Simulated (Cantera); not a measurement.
A closed system holds: 1 mol SiC, 0.0015 mol O2, a varied amount of H2, held at 0.000130 bar.

Method: chemical equilibrium by Gibbs-energy minimisation in Cantera with the NASA 1993 tables (ideal gas, pure condensed phases). Candidate condensed phases: C, C6H6, C7H8, C8H18, H2O, Si, SiC, SiO2; 123 gas species. Mutual solubility and eutectic melting of coexisting phases are not modelled. Kinetics and transport are ignored.

Q: What condenses at these points (T in K, n(H2) in mol): (1048, 55); (1148, 220); (1248, 6.9); (1598, 220); (1198, 6.9)?

A: 
| T (K) | n(H2) in mol | condensed phases | Si condensed (%) |
|---|---|---|---|
| 1048 | 55 | SiC + SiO2 | 100.0 |
| 1148 | 220 | SiC | 99.8 |
| 1248 | 6.9 | SiC | 99.9 |
| 1598 | 220 | SiC | 99.5 |
| 1198 | 6.9 | SiC | 99.9 |
